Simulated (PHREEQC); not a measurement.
PHREEQC input (Pitzer model, pitzer.dat):

```
SOLUTION 1
  temp 80
  pressure 100
  units mmol/kgw
  pH 7 charge
  Br 1.1
END
```

Output (species under 1e-08 mol/kgw left out):

```
Initial solution 1.

-----------------------------Solution composition------------------------------

	Elements           Molality       Moles

	Br                1.100e-03   1.100e-03

----------------------------Description of solution----------------------------

                                       pH  =   2.976      Charge balance
                                       pe  =   4.000
    Specific Conductance (µS/cm,  80°C)  = 1133
                        Density (g/cm³)  =   0.97630
                               Volume (L)  =   1.02436
                        Activity of water  =   1.000
                 Ionic strength (mol/kgw)  =   1.100e-03
                       Mass of water (kg)  =   1.000e+00
                 Total alkalinity (eq/kg)  =  -1.100e-03
                       Temperature (°C)  =  80.00
                           Pressure (atm)  = 100.00
                  Electrical balance (eq)  =  -1.544e-14
 Percent error, 100*(Cat-|An|)/(Cat+|An|)  =  -0.00
                               Iterations  =   7
                         Gamma iterations  =   2
                      Osmotic coefficient  =   0.98670
                         Density of water  =   0.97624
                                  Total H  = 1.110135e+02
                                  Total O  = 5.550622e+01

----------------------------Distribution of species----------------------------

                                                    MacInnes  MacInnes
                                MacInnes       Log       Log       Log    mole V
   Species          Molality    Activity  Molality  Activity     Gamma  cm³/mol

   H+              1.100e-03   1.056e-03    -2.959    -2.976    -0.018      0.00
   H2O             5.551e+01   1.000e+00     1.744    -0.000     0.000     18.45
Br            1.100e-03
   Br-             1.100e-03   1.056e-03    -2.959    -2.977    -0.018     24.56

------------------------------Saturation indices-------------------------------

  Phase               SI** log IAP   log K(353 K, 100 atm)

  H2O(g)           -0.31     -0.00    0.31  H2O

**For a gas, SI = log10(fugacity). Fugacity = pressure * phi / 1 atm.
  For ideal gases, phi = 1.
```

Precipitation was switched off in this run. Species that the database lacks are ignored. Under pressure, the constants of complexes without a molar volume in the database are unreliable. Away from 25 °C the constants follow the database's enthalpies or fits; those with neither stay at their 25 °C values. Rows of some solids may be left out of the saturation table. The pe isn't typed and stays at its default of 4, so the indices of metals, sulfur and redox gases mean little. Solids whose constants lack an enthalpy keep their 25 °C log K in the table. Solids without a molar volume get a wrong pressure term in the table.
